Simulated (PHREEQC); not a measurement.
Part of a PHREEQC output (ion-association model, wateq4f.dat) (species under 1e-09 mol/kgw left out):

```
Initial solution 1.

-----------------------------Solution composition------------------------------

	Elements           Molality       Moles

	C(4)              7.341e-03   7.341e-03  Equilibrium with CO2(g)
	N(-3)             6.000e-03   6.000e-03
	Na                4.200e-03   4.200e-03
	Si                2.100e-03   2.100e-03

----------------------------Description of solution----------------------------

                                       pH  =   9.015      Charge balance
                                       pe  =   4.000
                        Activity of water  =   1.000
                 Ionic strength (mol/kgw)  =   8.509e-03
                       Mass of water (kg)  =   1.000e+00
                 Total alkalinity (eq/kg)  =   1.020e-02
                       Total CO2 (mol/kg)  =   7.341e-03
                       Temperature (°C)  =  25.00
                  Electrical balance (eq)  =  -7.955e-15
 Percent error, 100*(Cat-|An|)/(Cat+|An|)  =  -0.00
                               Iterations  =   6
                                  Total H  = 1.110493e+02
                                  Total O  = 5.553664e+01

----------------------------Distribution of species----------------------------

                                               Log       Log       Log    mole V
   Species          Molality    Activity  Molality  Activity     Gamma  cm³/mol

   OH-             1.143e-05   1.037e-05    -4.942    -4.984    -0.043     (0)
   H+              1.051e-09   9.654e-10    -8.978    -9.015    -0.037      0.00
   H2O             5.551e+01   9.997e-01     1.744    -0.000     0.000     18.07
C(4)          7.341e-03
   HCO3-           6.851e-03   6.242e-03    -2.164    -2.205    -0.040     (0)
   CO3-2           4.400e-04   3.032e-04    -3.357    -3.518    -0.162     (0)
   NaCO3-          2.346e-05   2.137e-05    -4.630    -4.670    -0.040     (0)
   CO2             1.353e-05   1.355e-05    -4.869    -4.868     0.001     (0)
   NaHCO3          1.326e-05   1.329e-05    -4.877    -4.877     0.001     (0)
N(-3)         6.000e-03
   NH4+            3.906e-03   3.548e-03    -2.408    -2.450    -0.042     (0)
   NH3             2.094e-03   2.094e-03    -2.679    -2.679     0.000     (0)
Na            4.200e-03
   Na+             4.163e-03   3.785e-03    -2.381    -2.422    -0.041     (0)
   NaCO3-          2.346e-05   2.137e-05    -4.630    -4.670    -0.040     (0)
   NaHCO3          1.326e-05   1.329e-05    -4.877    -4.877     0.001     (0)
Si            2.100e-03
   H4SiO4          1.797e-03   1.801e-03    -2.745    -2.745     0.001     (0)
   H3SiO4-         3.029e-04   2.750e-04    -3.519    -3.561    -0.042     (0)
   H2SiO4-2        2.812e-08   1.938e-08    -7.551    -7.713    -0.162     (0)

------------------------------Saturation indices-------------------------------

  Phase               SI** log IAP   log K(298 K,   1 atm)

  Chalcedony        0.81     -2.74   -3.55  SiO2
  CO2(g)           -3.40     -4.87   -1.47  CO2
  Cristobalite      0.84     -2.74   -3.59  SiO2
  H2(g)           -26.03    -29.18   -3.15  H2
  H2O(g)           -1.51     -0.00    1.51  H2O
  Nahcolite        -4.08     -4.63   -0.55  NaHCO3
  Natron           -7.05     -8.36   -1.31  Na2CO3:10H2O
  NH3(g)           -4.45     -2.68    1.77  NH3
  O2(g)           -31.13    -34.02   -2.89  O2
  Quartz            1.24     -2.74   -3.98  SiO2
  Silicagel         0.27     -2.74   -3.02  SiO2
  SiO2(a)          -0.03     -2.74   -2.71  SiO2
  Thermonatrite    -8.49     -8.36    0.12  Na2CO3:H2O
  Trona           -12.19    -12.99   -0.80  NaHCO3:Na2CO3:2H2O

**For a gas, SI = log10(fugacity). Fugacity = pressure * phi / 1 atm.
  For ideal gases, phi = 1.
```

Problem. What share of the N does its main species hold, and what mean charge does dissolved N carry?

Solution. NH4+ holds 65 % of the N; over all its species the charge per N is 0.65.

No solid was allowed to form. The solution is supersaturated, for example in Quartz (slow to form), Chalcedony (slow to form), so a real one may precipitate; this is no full list. Complexes and solids missing from the database can't appear. Rows of some solids may be left out of the saturation table. The pe isn't typed and stays at its default of 4, so the indices of metals, sulfur and redox gases mean little.
